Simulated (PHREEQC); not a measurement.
PHREEQC input (Pitzer model, pitzer.dat):

```
SOLUTION 1
  temp 35
  units mol/kgw
  pH 7 charge
  Na 3.8
  Cl 2.4
  K 2.4
  Si 7.5e-05
END
```

Output (species under 1e-08 mol/kgw left out):

```
Initial solution 1.

-----------------------------Solution composition------------------------------

	Elements           Molality       Moles

	Cl                2.400e+00   2.400e+00
	K                 2.400e+00   2.400e+00
	Na                3.800e+00   3.800e+00
	Si                7.500e-05   7.500e-05

----------------------------Description of solution----------------------------

                                       pH  =  14.529      Charge balance
                                       pe  =   4.000
    Specific Conductance (µS/cm,  35°C)  = 506840
                        Density (g/cm³)  =   1.19868
                               Volume (L)  =   1.11032
                        Activity of water  =   0.755
                 Ionic strength (mol/kgw)  =   6.200e+00
                       Mass of water (kg)  =   1.000e+00
                 Total alkalinity (eq/kg)  =   3.800e+00
                       Temperature (°C)  =  35.00
                  Electrical balance (eq)  =  -4.535e-09
 Percent error, 100*(Cat-|An|)/(Cat+|An|)  =  -0.00
                               Iterations  =  26
                         Gamma iterations  =   6
                      Osmotic coefficient  =   1.26067
                         Density of water  =   0.99403
                                  Total H  = 1.148124e+02
                                  Total O  = 5.930637e+01

----------------------------Distribution of species----------------------------

                                                    MacInnes  MacInnes
                                MacInnes       Log       Log       Log    mole V
   Species          Molality    Activity  Molality  Activity     Gamma  cm³/mol

   OH-             3.800e+00   5.332e+00     0.580     0.727     0.147      5.46
   H2O             5.551e+01   7.546e-01     1.744    -0.122     0.000     18.12
Cl            2.400e+00
   Cl-             2.400e+00   1.509e+00     0.380     0.179    -0.201     20.31
K             2.400e+00
   K+              2.400e+00   2.360e+00     0.380     0.373    -0.007     12.22
Na            3.800e+00
   Na+             3.800e+00   3.281e+00     0.580     0.516    -0.064      1.45
Si            7.500e-05
   H2SiO4-2        7.498e-05   3.302e-07    -4.125    -6.481    -2.356     (0)
   H3SiO4-         2.230e-08   7.777e-09    -7.652    -8.109    -0.457     30.67

------------------------------Saturation indices-------------------------------

  Phase               SI** log IAP   log K(308 K,   1 atm)

  Chalcedony       -9.27    -12.70   -3.44  SiO2
  H2O(g)           -1.38     -0.12    1.26  H2O
  Halite           -0.91      0.69    1.60  NaCl
  Quartz           -8.87    -12.70   -3.84  SiO2
  SiO2(a)         -10.13    -12.70   -2.58  SiO2
  Sylvite          -0.45      0.55    1.00  KCl

**For a gas, SI = log10(fugacity). Fugacity = pressure * phi / 1 atm.
  For ideal gases, phi = 1.
```

This is a speciation only: nothing precipitates in the calculation. In brines, pH and single-ion activities rest on the MacInnes convention. Rows of some solids may be left out of the saturation table. The pe isn't typed and stays at its default of 4, so the indices of metals, sulfur and redox gases mean little. Solids whose constants lack an enthalpy keep their 25 °C log K in the table.
